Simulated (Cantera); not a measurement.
## Ignition delay

Mixture: 6.54 % C2H4, 19.6 % O2, 73.9 % N2, at 590000 Pa, adiabatic and at constant volume. Ignition delay is the time to a rise of 400 K.

Cantera simulation using GRI-Mech 3.0 (53 species, 325 reactions); the numbers are that mechanism's predictions, not measurements. GRI-Mech 3.0 was tuned for natural gas; its chemistry of ethylene as a main component is partial and can be far from experiment.

```json
[
 {"T0 (K)": "1300", "delay (ms)": "0.0783"},
 {"T0 (K)": "1400", "delay (ms)": "0.0161"},
 {"T0 (K)": "1500", "delay (ms)": "0.00719"},
 {"T0 (K)": "1600", "delay (ms)": "0.00427"},
 {"T0 (K)": "1700", "delay (ms)": "0.00289"},
 {"T0 (K)": "1800", "delay (ms)": "0.00210"}
]
```

- apparent activation energy between 1600 and 1800 K: 85 kJ/mol
